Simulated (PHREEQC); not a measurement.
PHREEQC input (ion-association model, wateq4f.dat):

```
SOLUTION_SPECIES
  PO4-3 + 3H+ = H3PO4  # constants of phreeqc.dat
    -log_k 21.721
    -delta_h -10.1 kJ
SOLUTION 1
  temp 40
  units mol/kgw
  pH 7 charge
  Cl 0.06192
  Cd 0.0039
  Zn 0.027
  P 0.0025
  Na 0.00262
END
```

Output:

```
Initial solution 1.

-----------------------------Solution composition------------------------------

	Elements           Molality       Moles

	Cd                3.900e-03   3.900e-03
	Cl                6.192e-02   6.192e-02
	Na                2.620e-03   2.620e-03
	P                 2.500e-03   2.500e-03
	Zn                2.700e-02   2.700e-02

----------------------------Description of solution----------------------------

                                       pH  =   4.795      Charge balance
                                       pe  =   4.000
                        Activity of water  =   0.998
                 Ionic strength (mol/kgw)  =   8.358e-02
                       Mass of water (kg)  =   1.000e+00
                 Total alkalinity (eq/kg)  =  -2.443e-17
                       Temperature (°C)  =  40.00
                  Electrical balance (eq)  =  -5.190e-17
 Percent error, 100*(Cat-|An|)/(Cat+|An|)  =  -0.00
                               Iterations  =   9
                                  Total H  = 1.110174e+02
                                  Total O  = 5.551622e+01

----------------------------Distribution of species----------------------------

                                               Log       Log       Log    mole V
   Species          Molality    Activity  Molality  Activity     Gamma  cm³/mol

   H+              1.933e-05   1.603e-05    -4.714    -4.795    -0.081      0.00
   OH-             2.317e-09   1.784e-09    -8.635    -8.749    -0.114     (0)
   H2O             5.551e+01   9.984e-01     1.744    -0.001     0.000     18.16
Cd            3.900e-03
   CdCl+           2.394e-03   1.882e-03    -2.621    -2.725    -0.104     (0)
   Cd+2            1.141e-03   4.363e-04    -2.943    -3.360    -0.418     (0)
   CdCl2           3.494e-04   3.562e-04    -3.457    -3.448     0.008     (0)
   CdCl3-          1.526e-05   1.200e-05    -4.816    -4.921    -0.104     (0)
   CdOHCl          6.441e-08   6.566e-08    -7.191    -7.183     0.008     (0)
   CdOH+           8.291e-09   6.519e-09    -8.081    -8.186    -0.104     (0)
   Cd2OH+3         1.015e-10   1.166e-11    -9.994   -10.933    -0.940     (0)
   Cd(OH)2         7.419e-15   7.563e-15   -14.130   -14.121     0.008     (0)
   Cd(OH)3-        6.722e-23   5.286e-23   -22.172   -22.277    -0.104     (0)
   Cd(OH)4-2       7.676e-32   2.934e-32   -31.115   -31.532    -0.418     (0)
Cl            6.192e-02
   Cl-             5.577e-02   4.307e-02    -1.254    -1.366    -0.112     (0)
   ZnCl+           2.782e-03   2.162e-03    -2.556    -2.665    -0.110     (0)
   CdCl+           2.394e-03   1.882e-03    -2.621    -2.725    -0.104     (0)
   CdCl2           3.494e-04   3.562e-04    -3.457    -3.448     0.008     (0)
   ZnCl2           1.013e-04   1.032e-04    -3.994    -3.986     0.008     (0)
   CdCl3-          1.526e-05   1.200e-05    -4.816    -4.921    -0.104     (0)
   ZnCl3-          6.996e-06   5.436e-06    -5.155    -5.265    -0.110     (0)
   ZnOHCl          8.656e-07   8.824e-07    -6.063    -6.054     0.008     (0)
   ZnCl4-2         3.377e-07   1.314e-07    -6.471    -6.881    -0.410     (0)
   CdOHCl          6.441e-08   6.566e-08    -7.191    -7.183     0.008     (0)
H(0)          3.095e-21
   H2              1.548e-21   1.578e-21   -20.810   -20.802     0.008     (0)
Na            2.620e-03
   Na+             2.620e-03   2.065e-03    -2.582    -2.685    -0.103     (0)
   NaHPO4-         4.180e-08   3.321e-08    -7.379    -7.479    -0.100     (0)
O(0)          0.000e+00
   O2              0.000e+00   0.000e+00   -46.177   -46.168     0.008     (0)
P             2.500e-03
   H2PO4-          2.473e-03   1.965e-03    -2.607    -2.707    -0.100     (0)
   HPO4-2          2.119e-05   8.246e-06    -4.674    -5.084    -0.410     (0)
   H3PO4           5.393e-06   5.498e-06    -5.268    -5.260     0.008     (0)
   NaHPO4-         4.180e-08   3.321e-08    -7.379    -7.479    -0.100     (0)
   PO4-3           2.581e-12   3.085e-13   -11.588   -12.511    -0.922     (0)
Zn            2.700e-02
   Zn+2            2.411e-02   9.933e-03    -1.618    -2.003    -0.385     (0)
   ZnCl+           2.782e-03   2.162e-03    -2.556    -2.665    -0.110     (0)
   ZnCl2           1.013e-04   1.032e-04    -3.994    -3.986     0.008     (0)
   ZnCl3-          6.996e-06   5.436e-06    -5.155    -5.265    -0.110     (0)
   ZnOH+           2.549e-06   2.004e-06    -5.594    -5.698    -0.104     (0)
   ZnOHCl          8.656e-07   8.824e-07    -6.063    -6.054     0.008     (0)
   ZnCl4-2         3.377e-07   1.314e-07    -6.471    -6.881    -0.410     (0)
   Zn(OH)2         4.760e-10   4.852e-10    -9.322    -9.314     0.008     (0)
   Zn(OH)3-        1.216e-16   9.558e-17   -15.915   -16.020    -0.104     (0)
   Zn(OH)4-2       2.468e-24   9.436e-25   -23.608   -24.025    -0.418     (0)

------------------------------Saturation indices-------------------------------

  Phase               SI** log IAP   log K(313 K,   1 atm)

  Cd(gamma)       -24.31    -11.36   12.95  Cd
  Cd(OH)2          -7.42      6.23   13.65  Cd(OH)2
  Cd(OH)2(a)       -6.77      6.23   13.00  Cd(OH)2
  CdCl2            -5.25     -6.09   -0.84  CdCl2
  CdCl2:2.5H2O     -4.21     -6.09   -1.88  CdCl2:2.5H2O
  CdCl2:H2O        -4.32     -6.09   -1.77  CdCl2:H2O
  CdMetal         -24.22    -11.36   12.86  Cd
  CdOHCl           -3.19      0.07    3.26  CdOHCl
  H2(g)           -17.59    -20.80   -3.21  H2
  H2O(g)           -1.14     -0.00    1.14  H2O
  Halite           -5.67     -4.05    1.61  NaCl
  Monteponite      -6.67      6.23   12.90  CdO
  O2(g)           -43.18    -46.17   -2.98  O2
  Zincite(c)       -2.79      7.59   10.37  ZnO
  Zn(OH)2-a        -4.86      7.59   12.45  Zn(OH)2
  Zn(OH)2-b        -4.16      7.59   11.75  Zn(OH)2
  Zn(OH)2-c        -4.61      7.59   12.20  Zn(OH)2
  Zn(OH)2-e        -3.91      7.59   11.50  Zn(OH)2
  Zn(OH)2-g        -4.12      7.59   11.71  Zn(OH)2
  Zn2(OH)3Cl       -6.19      9.01   15.20  Zn2(OH)3Cl
  Zn3(PO4)2:4w      1.01    -31.03  -32.04  Zn3(PO4)2:4H2O
  Zn5(OH)8Cl2     -12.89     25.61   38.50  Zn5(OH)8Cl2
  ZnCl2           -11.15     -4.73    6.42  ZnCl2
  ZnMetal         -34.47    -10.00   24.47  Zn
  ZnO(a)           -3.72      7.59   11.31  ZnO

**For a gas, SI = log10(fugacity). Fugacity = pressure * phi / 1 atm.
  For ideal gases, phi = 1.
```

No solid was allowed to form. H3PO4, which wateq4f.dat lacks, is added to it with the constant of phreeqc.dat. Away from 25 °C the constants follow the database's enthalpies or fits; those with neither stay at their 25 °C values. The database has no phosphate complexes of Zn, Cd. Rows of some solids may be left out of the saturation table. The pe isn't typed and stays at its default of 4, so the indices of metals, sulfur and redox gases mean little. Solids whose constants lack an enthalpy keep their 25 °C log K in the table.
